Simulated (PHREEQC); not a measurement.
Part of a PHREEQC output (ion-association model, wateq4f.dat) (species under 1e-09 mol/kgw left out):

```
Initial solution 1.

-----------------------------Solution composition------------------------------

	Elements           Molality       Moles

	Cl                3.540e-02   3.540e-02
	N(5)              4.800e-02   4.800e-02
	Pb                2.400e-02   2.400e-02
	Zn                1.700e-03   1.700e-03

----------------------------Description of solution----------------------------

                                       pH  =   1.584      Charge balance
                                       pe  =   4.000
                        Activity of water  =   0.998
                 Ionic strength (mol/kgw)  =   8.019e-02
                       Mass of water (kg)  =   1.000e+00
                 Total alkalinity (eq/kg)  =  -3.200e-02
                       Temperature (°C)  =  90.00
                  Electrical balance (eq)  =  -7.579e-18
 Percent error, 100*(Cat-|An|)/(Cat+|An|)  =  -0.00
                               Iterations  =  10
                                  Total H  = 1.110444e+02
                                  Total O  = 5.565022e+01

----------------------------Distribution of species----------------------------

                                               Log       Log       Log    mole V
   Species          Molality    Activity  Molality  Activity     Gamma  cm³/mol

   H+              3.200e-02   2.609e-02    -1.495    -1.584    -0.089      0.00
   H2O             5.551e+01   9.978e-01     1.744    -0.001     0.000     18.66
Cl            3.540e-02
   Cl-             2.315e-02   1.745e-02    -1.635    -1.758    -0.123     (0)
   PbCl+           1.171e-02   8.986e-03    -1.931    -2.046    -0.115     (0)
   ZnCl+           3.361e-04   2.552e-04    -3.474    -3.593    -0.120     (0)
   PbCl2           9.005e-05   9.173e-05    -4.046    -4.037     0.008     (0)
   ZnCl2           5.673e-06   5.779e-06    -5.246    -5.238     0.008     (0)
   PbCl3-          2.304e-06   1.768e-06    -5.638    -5.753    -0.115     (0)
   ZnCl3-          2.053e-07   1.559e-07    -6.688    -6.807    -0.120     (0)
   PbCl4-2         6.426e-08   2.227e-08    -7.192    -7.652    -0.460     (0)
   ZnCl4-2         5.830e-09   2.081e-09    -8.234    -8.682    -0.447     (0)
N(5)          4.800e-02
   NO3-            4.574e-02   3.402e-02    -1.340    -1.468    -0.129     (0)
   PbNO3+          2.259e-03   1.733e-03    -2.646    -2.761    -0.115     (0)
Pb            2.400e-02
   PbCl+           1.171e-02   8.986e-03    -1.931    -2.046    -0.115     (0)
   Pb+2            9.937e-03   3.444e-03    -2.003    -2.463    -0.460     (0)
   PbNO3+          2.259e-03   1.733e-03    -2.646    -2.761    -0.115     (0)
   PbCl2           9.005e-05   9.173e-05    -4.046    -4.037     0.008     (0)
   PbCl3-          2.304e-06   1.768e-06    -5.638    -5.753    -0.115     (0)
   PbCl4-2         6.426e-08   2.227e-08    -7.192    -7.652    -0.460     (0)
   PbOH+           3.348e-09   2.569e-09    -8.475    -8.590    -0.115     (0)
   Pb2OH+3         2.149e-09   1.980e-10    -8.668    -9.703    -1.036     (0)
Zn            1.700e-03
   Zn+2            1.358e-03   5.163e-04    -2.867    -3.287    -0.420     (0)
   ZnCl+           3.361e-04   2.552e-04    -3.474    -3.593    -0.120     (0)
   ZnCl2           5.673e-06   5.779e-06    -5.246    -5.238     0.008     (0)
   ZnCl3-          2.053e-07   1.559e-07    -6.688    -6.807    -0.120     (0)
   ZnCl4-2         5.830e-09   2.081e-09    -8.234    -8.682    -0.447     (0)
   ZnOH+           1.617e-09   1.240e-09    -8.791    -8.906    -0.115     (0)

------------------------------Saturation indices-------------------------------

  Phase               SI** log IAP   log K(363 K,   1 atm)

  Cotunnite        -1.94     -5.98   -4.04  PbCl2
  H2(g)           -11.17    -14.55   -3.38  H2
  H2O(g)           -0.13     -0.00    0.13  H2O
  Litharge         -9.87      0.70   10.57  PbO
  Massicot        -10.01      0.70   10.71  PbO
  Minium          -46.93     13.28   60.21  Pb3O4
  O2(g)           -42.95    -46.06   -3.11  O2
  Pb(OH)2          -5.61      0.70    6.31  Pb(OH)2
  Pb2O(OH)2       -24.79      1.41   26.20  PbO:Pb(OH)2
  Pb2O3           -48.47     12.57   61.04  Pb2O3
  PbMetal         -14.79    -10.46    4.32  Pb
  PbO:0.3H2O      -12.28      0.70   12.98  PbO:0.33H2O
  Plattnerite     -28.15     11.87   40.02  PbO2
  Zincite(c)       -8.39     -0.12    8.27  ZnO
  Zn(NO3)2:6H2O   -10.39     -6.23    4.16  Zn(NO3)2:6H2O
  Zn(OH)2-a       -12.57     -0.12   12.45  Zn(OH)2
  Zn(OH)2-b       -11.87     -0.12   11.75  Zn(OH)2
  Zn(OH)2-c       -12.32     -0.12   12.20  Zn(OH)2
  Zn(OH)2-e       -11.62     -0.12   11.50  Zn(OH)2
  Zn(OH)2-g       -11.83     -0.12   11.71  Zn(OH)2
  Zn2(OH)3Cl      -18.78     -3.58   15.20  Zn2(OH)3Cl
  Zn5(OH)8Cl2     -45.79     -7.29   38.50  Zn5(OH)8Cl2
  ZnCl2           -11.54     -6.80    4.74  ZnCl2
  ZnMetal         -32.22    -11.29   20.93  Zn
  ZnO(a)          -11.43     -0.12   11.31  ZnO

**For a gas, SI = log10(fugacity). Fugacity = pressure * phi / 1 atm.
  For ideal gases, phi = 1.
```

Task: What share of the Cl does its main species hold, and what mean charge does dissolved Cl carry?

Result: Cl- holds 65 % of the Cl; over all its species the charge per Cl is -0.31.

No solid was allowed to form. At this temperature some constants are extrapolated from 25 °C, and those without enthalpy data are left unchanged. Rows of some solids may be left out of the saturation table. The pe isn't typed and stays at its default of 4, so the indices of metals, sulfur and redox gases mean little. Solids whose constants lack an enthalpy keep their 25 °C log K in the table.
